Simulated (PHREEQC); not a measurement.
PHREEQC input (ion-association model, wateq4f.dat):

```
SOLUTION 1
  temp 85
  units mmol/kgw
  pH 7 charge
  As(5) 1.1
  Na 0.56
  Cl 0.81
  Fe(3) 0.27
END
```

Output:

```
Initial solution 1.

-----------------------------Solution composition------------------------------

	Elements           Molality       Moles

	As(5)             1.100e-03   1.100e-03
	Cl                8.100e-04   8.100e-04
	Fe(3)             2.700e-04   2.700e-04
	Na                5.600e-04   5.600e-04

----------------------------Description of solution----------------------------

                                       pH  =   3.121      Charge balance
                                       pe  =   4.000
                        Activity of water  =   1.000
                 Ionic strength (mol/kgw)  =   1.783e-03
                       Mass of water (kg)  =   1.000e+00
                 Total alkalinity (eq/kg)  =  -1.080e-03
                       Temperature (°C)  =  85.00
                  Electrical balance (eq)  =   1.120e-16
 Percent error, 100*(Cat-|An|)/(Cat+|An|)  =   0.00
                               Iterations  =  10
                                  Total H  = 1.110161e+02
                                  Total O  = 5.551108e+01

----------------------------Distribution of species----------------------------

                                               Log       Log       Log    mole V
   Species          Molality    Activity  Molality  Activity     Gamma  cm³/mol

   H+              7.956e-04   7.569e-04    -3.099    -3.121    -0.022      0.00
   OH-             4.218e-10   3.998e-10    -9.375    -9.398    -0.023     (0)
   H2O             5.551e+01   9.999e-01     1.744    -0.000     0.000     18.60
As(5)         1.100e-03
   H2AsO4-         8.937e-04   8.473e-04    -3.049    -3.072    -0.023     (0)
   H3AsO4          2.062e-04   2.063e-04    -3.686    -3.685     0.000     (0)
   HAsO4-2         1.191e-07   9.627e-08    -6.924    -7.016    -0.092     (0)
   AsO4-3          1.573e-15   9.741e-16   -14.803   -15.011    -0.208     (0)
Cl            8.100e-04
   Cl-             8.099e-04   7.678e-04    -3.092    -3.115    -0.023     (0)
   FeCl+2          5.402e-08   4.380e-08    -7.267    -7.359    -0.091     (0)
   FeCl2+          3.252e-11   3.083e-11   -10.488   -10.511    -0.023     (0)
   FeCl3           2.366e-15   2.367e-15   -14.626   -14.626     0.000     (0)
Fe(3)         2.700e-04
   Fe(OH)2+        1.918e-04   1.820e-04    -3.717    -3.740    -0.023     (0)
   FeOH+2          7.721e-05   6.260e-05    -4.112    -4.203    -0.091     (0)
   Fe+3            6.070e-07   3.878e-07    -6.217    -6.411    -0.195     (0)
   Fe(OH)3         2.732e-07   2.733e-07    -6.564    -6.563     0.000     (0)
   FeCl+2          5.402e-08   4.380e-08    -7.267    -7.359    -0.091     (0)
   Fe2(OH)2+4      3.137e-08   1.339e-08    -7.504    -7.873    -0.370     (0)
   FeCl2+          3.252e-11   3.083e-11   -10.488   -10.511    -0.023     (0)
   Fe3(OH)4+5      1.919e-11   5.073e-12   -10.717   -11.295    -0.578     (0)
   Fe(OH)4-        2.582e-12   2.451e-12   -11.588   -11.611    -0.023     (0)
   FeCl3           2.366e-15   2.367e-15   -14.626   -14.626     0.000     (0)
H(0)          4.932e-18
   H2              2.466e-18   2.467e-18   -17.608   -17.608     0.000     (0)
Na            5.600e-04
   Na+             5.600e-04   5.312e-04    -3.252    -3.275    -0.023     (0)
O(0)          0.000e+00
   O2              0.000e+00   0.000e+00   -41.045   -41.045     0.000     (0)

------------------------------Saturation indices-------------------------------

  Phase               SI** log IAP   log K(358 K,   1 atm)

  As2O5(cr)       -14.67     -7.37    7.30  As2O5
  Fe(OH)2.7Cl.3     4.12      1.08   -3.04  Fe(OH)2.7Cl0.3
  Fe(OH)3(a)       -1.94      2.95    4.89  Fe(OH)3
  Goethite          5.73      2.95   -2.78  FeOOH
  H2(g)           -14.24    -17.61   -3.37  H2
  H2O(g)           -0.22     -0.00    0.22  H2O
  Halite           -8.08     -6.39    1.69  NaCl
  Hematite         13.70      5.90   -7.80  Fe2O3
  Maghemite        -0.48      5.90    6.39  Fe2O3
  O2(g)           -37.93    -41.04   -3.11  O2
  Scorodite        -1.17    -21.42  -20.25  FeAsO4:2H2O

**For a gas, SI = log10(fugacity). Fugacity = pressure * phi / 1 atm.
  For ideal gases, phi = 1.
```

This is a speciation only: nothing precipitates in the calculation. Saturation is exceeded, for instance for Hematite (slow to form), Goethite (slow to form); the values hold only as long as no solid forms. The database's scorodite may be far more soluble than the real mineral, and it has no iron arsenate complexes; the constant wasn't checked at its source. Away from 25 °C the constants follow the database's enthalpies or fits; those with neither stay at their 25 °C values. Rows of some solids may be left out of the saturation table. The pe isn't typed and stays at its default of 4, so the indices of metals, sulfur and redox gases mean little. Solids whose constants lack an enthalpy keep their 25 °C log K in the table.
